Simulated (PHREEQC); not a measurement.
PHREEQC input (ion-association model, phreeqc.dat):

```
SOLUTION 1
  temp 25
  units mol/kgw
  pH 7 charge
  P 0.0019
  K 0.0019
  Cl 0.15
END
```

Output (species under 1e-08 mol/kgw left out):

```
Initial solution 1.

-----------------------------Solution composition------------------------------

	Elements           Molality       Moles

	Cl                1.500e-01   1.500e-01
	K                 1.900e-03   1.900e-03
	P                 1.900e-03   1.900e-03

----------------------------Description of solution----------------------------

                                       pH  =   0.921      Charge balance
                                       pe  =   4.000
    Specific Conductance (µS/cm,  25°C)  = 51253
                        Density (g/cm³)  =   0.99990
                               Volume (L)  =   1.00583
                        Activity of water  =   0.995
                 Ionic strength (mol/kgw)  =   1.501e-01
                       Mass of water (kg)  =   1.000e+00
                 Total alkalinity (eq/kg)  =  -1.500e-01
                       Temperature (°C)  =  25.00
                  Electrical balance (eq)  =  -7.399e-17
 Percent error, 100*(Cat-|An|)/(Cat+|An|)  =  -0.00
                               Iterations  =  11
                                  Total H  = 1.111662e+02
                                  Total O  = 5.551382e+01

----------------------------Distribution of species----------------------------

                                               Log       Log       Log    mole V
   Species          Molality    Activity  Molality  Activity     Gamma  cm³/mol

   H+              1.482e-01   1.199e-01    -0.829    -0.921    -0.092      0.00
   H2O             5.551e+01   9.949e-01     1.744    -0.002     0.000     18.07
Cl            1.500e-01
   Cl-             1.500e-01   1.105e-01    -0.824    -0.957    -0.133     18.40
K             1.900e-03
   K+              1.900e-03   1.394e-03    -2.721    -2.856    -0.134      9.30
P             1.900e-03
   H3PO4           1.765e-03   1.827e-03    -2.753    -2.738     0.015     47.41
   H2PO4-          1.355e-04   1.035e-04    -3.868    -3.985    -0.117     33.71

------------------------------Saturation indices-------------------------------

  Phase               SI** log IAP   log K(298 K,   1 atm)

  H2(g)            -9.89    -12.99   -3.10  H2
  H2O(g)           -1.51     -0.00    1.50  H2O
  O2(g)           -63.51    -66.40   -2.89  O2
  Sylvite          -4.71     -3.81    0.90  KCl

**For a gas, SI = log10(fugacity). Fugacity = pressure * phi / 1 atm.
  For ideal gases, phi = 1.
```

No solid was allowed to form. Species that the database lacks are ignored. Rows of some solids may be left out of the saturation table. The pe isn't typed and stays at its default of 4, so the indices of metals, sulfur and redox gases mean little.
